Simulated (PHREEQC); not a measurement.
Part of a PHREEQC output (ion-association model, wateq4f.dat) (species under 1e-09 mol/kgw left out):

```
Initial solution 1.

-----------------------------Solution composition------------------------------

	Elements           Molality       Moles

	C(4)              1.493e-03   1.493e-03  Equilibrium with CO2(g)
	Li                1.500e-03   1.500e-03
	Si                5.500e-07   5.500e-07

----------------------------Description of solution----------------------------

                                       pH  =   8.366      Charge balance
                                       pe  =   4.000
                        Activity of water  =   1.000
                 Ionic strength (mol/kgw)  =   1.518e-03
                       Mass of water (kg)  =   1.000e+00
                 Total alkalinity (eq/kg)  =   1.500e-03
                       Total CO2 (mol/kg)  =   1.493e-03
                       Temperature (°C)  =  25.00
                  Electrical balance (eq)  =   1.979e-16
 Percent error, 100*(Cat-|An|)/(Cat+|An|)  =   0.00
                               Iterations  =  15
                                  Total H  = 1.110139e+02
                                  Total O  = 5.551069e+01

----------------------------Distribution of species----------------------------

                                               Log       Log       Log    mole V
   Species          Molality    Activity  Molality  Activity     Gamma  cm³/mol

   OH-             2.429e-06   2.325e-06    -5.615    -5.634    -0.019     (0)
   H+              4.486e-09   4.305e-09    -8.348    -8.366    -0.018      0.00
   H2O             5.551e+01   9.999e-01     1.744    -0.000     0.000     18.07
C(4)          1.493e-03
   HCO3-           1.461e-03   1.400e-03    -2.835    -2.854    -0.019     (0)
   CO3-2           1.810e-05   1.525e-05    -4.742    -4.817    -0.074     (0)
   CO2             1.355e-05   1.355e-05    -4.868    -4.868     0.000     (0)
Li            1.500e-03
   Li+             1.500e-03   1.438e-03    -2.824    -2.842    -0.018     (0)
Si            5.500e-07
   H4SiO4          5.310e-07   5.312e-07    -6.275    -6.275     0.000     (0)
   H3SiO4-         1.900e-08   1.819e-08    -7.721    -7.740    -0.019     (0)

------------------------------Saturation indices-------------------------------

  Phase               SI** log IAP   log K(298 K,   1 atm)

  Chalcedony       -2.72     -6.27   -3.55  SiO2
  CO2(g)           -3.40     -4.87   -1.47  CO2
  Cristobalite     -2.69     -6.27   -3.59  SiO2
  H2(g)           -24.73    -27.88   -3.15  H2
  H2O(g)           -1.51     -0.00    1.51  H2O
  O2(g)           -33.72    -36.62   -2.89  O2
  Quartz           -2.29     -6.27   -3.98  SiO2
  Silicagel        -3.26     -6.27   -3.02  SiO2
  SiO2(a)          -3.56     -6.27   -2.71  SiO2

**For a gas, SI = log10(fugacity). Fugacity = pressure * phi / 1 atm.
  For ideal gases, phi = 1.
```

**Question.** What share of the Si does its main species hold, and what mean charge does dissolved Si carry?

**Answer.** H4SiO4 holds 97 % of the Si; over all its species the charge per Si is -0.03.

This is a speciation only: nothing precipitates in the calculation. Rows of some solids may be left out of the saturation table. The pe isn't typed and stays at its default of 4, so the indices of metals, sulfur and redox gases mean little.
